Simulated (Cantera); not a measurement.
A closed system holds: 1 mol TiN, 0.16 mol O2, 0.53 mol N2, equilibrated at 13.3 mbar.

Method: chemical equilibrium by Gibbs-energy minimisation in Cantera with the NASA 1993 tables (ideal gas, pure condensed phases). Candidate condensed phases: Ti, TiN, TiO, TiO2, Ti2O3, Ti3O5, Ti4O7; 12 gas species. Mutual solubility and eutectic melting of coexisting phases are not modelled. TiN: taken at fixed stoichiometry. Condensed phases not in the tables: Magnéli phases beyond Ti4O7. Kinetics and transport are ignored.

x: gas mole fraction; n: condensed amount in mol.

| T (K) | x N2 | x TiO | x TiO2 | x Ti | x NO | n TiN(s) | n Ti4O7(s) | n Ti3O5(s) | n Ti2O3(s) |
|---|---|---|---|---|---|---|---|---|---|
| 1073 | 1.00 | <1e-12 | <1e-12 | <1e-12 | <1e-12 | 0.817 | 0.0457 | 0 | 0 |
| 1173 | 1.00 | <1e-12 | <1e-12 | <1e-12 | <1e-12 | 0.817 | 0.0457 | 0 | 0 |
| 1273 | 1.00 | <1e-12 | <1e-12 | <1e-12 | <1e-12 | 0.808 | 0 | 0.0640 | 0 |
| 1373 | 1.00 | <1e-12 | <1e-12 | <1e-12 | [?] | 0.808 | 0 | 0.0640 | 0 |
| 1473 | 1.00 | 3.02e-11 | 1.13e-11 | <1e-12 | [?] | 0.808 | 0 | 0.0640 | 0 |
| 1573 | 1.00 | 9.13e-10 | 2.29e-10 | 2.03e-12 | [?] | 0.808 | 0 | 0.0640 | 0 |
| 1673 | 1.00 | 1.76e-8 | 2.99e-9 | 7.64e-11 | [?] | 0.787 | 0 | 0 | 0.107 |
| 1773 | 1.00 | 2.37e-7 | 2.84e-8 | 1.90e-9 | [?] | 0.787 | 0 | 0 | 0.107 |
| 1873 | 1.000 | 2.41e-6 | 2.09e-7 | 3.32e-8 | [?] | 0.787 | 0 | 0 | 0.107 |
| 1973 | 1.000 | 1.91e-5 | 1.25e-6 | 4.33e-7 | [?] | 0.787 | 0 | 0 | 0.107 |

Problem. Some entries are withheld; supply them.

Solution. 
- 1373, x NO: 1.56e-12
- 1473, x NO: 1.45e-11
- 1573, x NO: 1.01e-10
- 1673, x NO: 5.40e-10
- 1773, x NO: 2.36e-9
- 1873, x NO: 8.79e-9
- 1973, x NO: 2.86e-8
